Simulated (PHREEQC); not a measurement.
Part of a PHREEQC output (ion-association model, wateq4f.dat) (species under 1e-09 mol/kgw left out):

```
Initial solution 1.

-----------------------------Solution composition------------------------------

	Elements           Molality       Moles

	C(4)              1.200e-01   1.200e-01
	Cl                6.800e-01   6.800e-01
	K                 1.200e-01   1.200e-01
	Na                6.812e-01   6.812e-01
	P                 5.900e-04   5.900e-04

----------------------------Description of solution----------------------------

                                       pH  =   7.680      Charge balance
                                       pe  =   4.000
                        Activity of water  =   0.973
                 Ionic strength (mol/kgw)  =   7.856e-01
                       Mass of water (kg)  =   1.000e+00
                 Total alkalinity (eq/kg)  =   1.206e-01
                       Total CO2 (mol/kg)  =   1.200e-01
                       Temperature (°C)  =  25.00
                  Electrical balance (eq)  =   5.501e-11
 Percent error, 100*(Cat-|An|)/(Cat+|An|)  =   0.00
                               Iterations  =   8
                                  Total H  = 1.111277e+02
                                  Total O  = 5.586589e+01

----------------------------Distribution of species----------------------------

                                               Log       Log       Log    mole V
   Species          Molality    Activity  Molality  Activity     Gamma  cm³/mol

   OH-             7.814e-07   4.666e-07    -6.107    -6.331    -0.224     (0)
   H+              2.783e-08   2.088e-08    -7.556    -7.680    -0.125      0.00
   H2O             5.551e+01   9.731e-01     1.744    -0.012     0.000     18.07
C(4)          1.200e-01
   HCO3-           9.988e-02   6.664e-02    -1.001    -1.176    -0.176     (0)
   NaHCO3          1.471e-02   1.763e-02    -1.832    -1.754     0.079     (0)
   CO2             2.683e-03   3.214e-03    -2.571    -2.493     0.079     (0)
   NaCO3-          1.966e-03   1.312e-03    -2.706    -2.882    -0.176     (0)
   CO3-2           7.555e-04   1.497e-04    -3.122    -3.825    -0.703     (0)
Cl            6.800e-01
   Cl-             6.800e-01   4.173e-01    -0.167    -0.380    -0.212     (0)
K             1.200e-01
   K+              1.200e-01   7.362e-02    -0.921    -1.133    -0.212     (0)
   KHPO4-          1.683e-05   1.123e-05    -4.774    -4.950    -0.176     (0)
Na            6.812e-01
   Na+             6.644e-01   4.704e-01    -0.178    -0.327    -0.150     (0)
   NaHCO3          1.471e-02   1.763e-02    -1.832    -1.754     0.079     (0)
   NaCO3-          1.966e-03   1.312e-03    -2.706    -2.882    -0.176     (0)
   NaHPO4-         1.075e-04   7.174e-05    -3.968    -4.144    -0.176     (0)
P             5.900e-04
   HPO4-2          4.262e-04   7.821e-05    -3.370    -4.107    -0.736     (0)
   NaHPO4-         1.075e-04   7.174e-05    -3.968    -4.144    -0.176     (0)
   H2PO4-          3.941e-05   2.630e-05    -4.404    -4.580    -0.176     (0)
   KHPO4-          1.683e-05   1.123e-05    -4.774    -4.950    -0.176     (0)
   PO4-3           7.662e-08   1.689e-09    -7.116    -8.772    -1.657     (0)

------------------------------Saturation indices-------------------------------

  Phase               SI** log IAP   log K(298 K,   1 atm)

  CO2(g)           -1.02     -2.49   -1.47  CO2
  H2(g)           -23.36    -26.51   -3.15  H2
  H2O(g)           -1.52     -0.01    1.51  H2O
  Halite           -2.29     -0.71    1.58  NaCl
  Nahcolite        -0.96     -1.50   -0.55  NaHCO3
  Natron           -3.29     -4.60   -1.31  Na2CO3:10H2O
  O2(g)           -36.49    -39.38   -2.89  O2
  Thermonatrite    -4.62     -4.49    0.12  Na2CO3:H2O
  Trona            -5.21     -6.01   -0.80  NaHCO3:Na2CO3:2H2O

**For a gas, SI = log10(fugacity). Fugacity = pressure * phi / 1 atm.
  For ideal gases, phi = 1.
```

Task: What share of the C does its main species hold, and what mean charge does dissolved C carry?

Result: HCO3- holds 83 % of the C; over all its species the charge per C is -0.86.

No solid was allowed to form. Caution: at this ionic strength the ion-association model is outside its range; a Pitzer model would be the better tool where its parameters exist. H3PO4, which wateq4f.dat lacks, is added to it with the constant of phreeqc.dat. Rows of some solids may be left out of the saturation table. The pe isn't typed and stays at its default of 4, so the indices of metals, sulfur and redox gases mean little.
